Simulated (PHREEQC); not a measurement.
Alkaline etch or developer (model solution)

Dissolve 0.08 mol KOH, 0.000118 mol H4SiO4 and 5e-05 mol (CH3)4NCl per kg of water at 20 °C. Closed to the air; pH follows from the charge balance.

Model: ion-association model, phreeqc.dat, run in PHREEQC.

Question: Give the saturation index SI = log(IAP/K) of SiO2(a) (SiO2), Quartz (SiO2), Chalcedony (SiO2), before anything precipitates. Which could form?

Answer: SiO2(a) -4.59; Quartz -3.29; Chalcedony -3.74. All of them are undersaturated. (pH 12.96.)

(CH3)4N+ isn't in the database: it is added as a free cation with an ion size of 4 Å.
